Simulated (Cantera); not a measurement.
# Stirred combustor or abatement burner

A perfectly stirred reactor is fed with 5.86 % C2H4, 10.3 % O2, 83.8 % N2, at 0.987 atm; it is adiabatic with a 375 K inlet, and is followed from long to short residence time, starting on the burning branch (τ in s: 0.16, 0.065, 0.027, 0.011, 0.0047, 0.002, 0.00083, 0.00034, 0.00014, 6e-05, 2.5e-05, 1e-05).

Cantera simulation using GRI-Mech 3.0 (53 species, 325 reactions); the numbers are that mechanism's predictions, not measurements. GRI-Mech 3.0 was tuned for natural gas; its chemistry of ethylene as a main component is partial and can be far from experiment.

```json
[
 {"τ (s)": "0.16", "T (K)": "1479", "x C2H4": "0.000549", "x O2": "0.00151", "x C2H6": "2.34e-5", "x C2H": "2.25e-8", "x O": "2.30e-7", "x HO2": "4.26e-7", "x H2O": "0.0657"},
 {"τ (s)": "0.065", "T (K)": "1466", "x C2H4": "0.000843", "x O2": "0.00238", "x C2H6": "3.52e-5", "x C2H": "2.95e-8", "x O": "5.60e-7", "x HO2": "8.49e-7", "x H2O": "0.0659"},
 {"τ (s)": "0.027", "T (K)": "1446", "x C2H4": "0.00136", "x O2": "0.00381", "x C2H6": "5.47e-5", "x C2H": "3.35e-8", "x O": "1.35e-6", "x HO2": "1.77e-6", "x H2O": "0.0657"},
 {"τ (s)": "0.011", "T (K)": "1411", "x C2H4": "0.00244", "x O2": "0.00663", "x C2H6": "9.76e-5", "x C2H": "2.87e-8", "x O": "3.30e-6", "x HO2": "4.50e-6", "x H2O": "0.0644"},
 {"τ (s)": "0.0047", "T (K)": "1315", "x C2H4": "0.00637", "x O2": "0.0155", "x C2H6": "0.000282", "x C2H": "8.13e-9", "x O": "6.18e-6", "x HO2": "2.36e-5", "x H2O": "0.0591"},
 {"τ (s)": "0.0020", "T (K)": "375", "x C2H4": "0.0586", "x O2": "0.103", "x C2H6": "<1e-12", "x C2H": "<1e-12", "x O": "<1e-12", "x HO2": "<1e-12", "x H2O": "<1e-12"},
 {"τ (s)": "0.00083", "T (K)": "375", "x C2H4": "0.0586", "x O2": "0.103", "x C2H6": "<1e-12", "x C2H": "<1e-12", "x O": "<1e-12", "x HO2": "<1e-12", "x H2O": "<1e-12"},
 {"τ (s)": "0.00034", "T (K)": "375", "x C2H4": "0.0586", "x O2": "0.103", "x C2H6": "<1e-12", "x C2H": "<1e-12", "x O": "<1e-12", "x HO2": "<1e-12", "x H2O": "<1e-12"},
 {"τ (s)": "0.00014", "T (K)": "375", "x C2H4": "0.0586", "x O2": "0.103", "x C2H6": "<1e-12", "x C2H": "<1e-12", "x O": "<1e-12", "x HO2": "<1e-12", "x H2O": "<1e-12"},
 {"τ (s)": "6.0e-5", "T (K)": "375", "x C2H4": "0.0586", "x O2": "0.103", "x C2H6": "<1e-12", "x C2H": "<1e-12", "x O": "<1e-12", "x HO2": "<1e-12", "x H2O": "<1e-12"},
 {"τ (s)": "2.5e-5", "T (K)": "375", "x C2H4": "0.0586", "x O2": "0.103", "x C2H6": "<1e-12", "x C2H": "<1e-12", "x O": "<1e-12", "x HO2": "<1e-12", "x H2O": "<1e-12"},
 {"τ (s)": "1.0e-5", "T (K)": "375", "x C2H4": "0.0586", "x O2": "0.103", "x C2H6": "<1e-12", "x C2H": "<1e-12", "x O": "<1e-12", "x HO2": "<1e-12", "x H2O": "<1e-12"}
]
```
x: mole fraction; the columns are a selection and need not sum to one.
